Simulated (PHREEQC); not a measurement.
A solution holds 0.0014 mol/kgw H3AsO3, 0.027 mol/kgw H3PO4 and 0.00096 mol/kgw NaCl, at 25 °C. Closed to the air; pH follows from the charge balance.

All values are PHREEQC results (ion-association model, wateq4f.dat), not measurements.

Precipitation was switched off in this run.

Task: Predict the pH.

Result: pH 1.99.

Task: In which forms is P present?

Result: H3PO4 58 %, H2PO4- 42 % of the P.

Complexes and solids missing from the database can't appear. H3PO4, which wateq4f.dat lacks, is added to it with the constant of phreeqc.dat.
